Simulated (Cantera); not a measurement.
Input: 1 mol SiC, a varied amount of H2, equilibrated at 0.0100 bar.

Equilibrium computed with Cantera from the NASA thermochemical tables; the gas is ideal and each condensed phase is pure. Candidate condensed phases: C, C6H6, C7H8, C8H18, Si, SiC; 87 gas species. The numbers say what is thermodynamically allowed, not how fast it happens.

Question: What condenses at these points (T in °C, n(H2) in mol): (1777, 0.098); (2027, 0.45); (1777, 0.38); (2127, 0.098); (2377, 0.42); (2327, 0.027)?

Answer: 
```
T (°C)  n(H2) in mol  condensed phases  Si condensed (%)
------  ------------  ----------------  ----------------
1777           0.098               SiC             100.0
2027            0.45           C + SiC              99.1
1777            0.38               SiC             100.0
2127           0.098           C + SiC              99.3
2377            0.42                 C               0.0
2327           0.027           C + SiC              96.9
```
